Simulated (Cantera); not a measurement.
An adiabatic, constant-pressure homogeneous reactor starts with CH₄ : O₂ : N₂ = 1 : 3.08 : 9.23 (molar parts), at 1023 K and 2900000 Pa. Integrator tolerance rtol = 1e-08.

Model: GRI-Mech 3.0 (53 species, 325 reactions), integrated in Cantera. The pressure lies above the range GRI-Mech 3.0 was tuned for (to about 10 atm).

Problem. What does this change do: N2 9.23 to 15 parts?

Solution. 
| quantity | before | after |
|---|---|---|
| time of steepest temperature rise | 14.8 ms | 21.0 ms |
| temperature at 0.200 s | 2483 K | 2124 K |
| equilibrium temperature | 2483 K | 2122 K |
| x(CH₄) at 0.200 s | <1e-12 (gas-phase equilibrium <1e-12) | <1e-12 (gas-phase equilibrium <1e-12) |
| x(O₂) at 0.200 s | 0.0741 (gas-phase equilibrium 0.0741) | 0.0541 (gas-phase equilibrium 0.0537) |
| x(CH₂O) at 0.200 s | 1.08e-11 (gas-phase equilibrium 1.08e-11) | <1e-12 (gas-phase equilibrium <1e-12) |
| x(C₂H₆) at 0.200 s | <1e-12 (gas-phase equilibrium <1e-12) | <1e-12 (gas-phase equilibrium <1e-12) |
| x(H₂O₂) at 0.200 s | 1.46e-6 (gas-phase equilibrium 1.46e-6) | 3.56e-7 (gas-phase equilibrium 3.53e-7) |
| x(O) at 0.200 s | 0.000677 (gas-phase equilibrium 0.000677) | 7.10e-5 (gas-phase equilibrium 6.99e-5) |
| x(CO) at 0.200 s | 0.00169 (gas-phase equilibrium 0.00169) | 0.000146 (gas-phase equilibrium 0.000145) |
